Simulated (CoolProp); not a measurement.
The fluid at 389.5 K and 1.42 MPa is throttled through a valve to 0.153 MPa with no heat exchange. The same conditions are run with several fluids, on thermodynamics alone (safety and materials aside).

The numbers come from the reference Helmholtz-energy equation of state of each fluid (nitrous oxide: Lemmon 2006; n-perfluorobutane: Gao 2022; R1234ze(E): Thol 2016; R410A: Lemmon 2003; isobutene: Lemmon 2005) in CoolProp. Blends and air are pseudo-pure fits.

Problem. Rank nitrous oxide, n-perfluorobutane, R1234ze(E), R410A, isobutene by temperature change (K), highest first.

Solution. nitrous oxide (-7.7), R410A (-11.2), n-perfluorobutane (-11.4), R1234ze(E) (-12.9), isobutene (-16.3)

```json
[
 {"fluid": "nitrous oxide", "final density (kg/m³)": "2.13"},
 {"fluid": "n-perfluorobutane", "final density (kg/m³)": "11.9"},
 {"fluid": "R1234ze(E)", "final density (kg/m³)": "5.66"},
 {"fluid": "R410A", "final density (kg/m³)": "3.56"},
 {"fluid": "isobutene", "final density (kg/m³)": "2.82"}
]
```
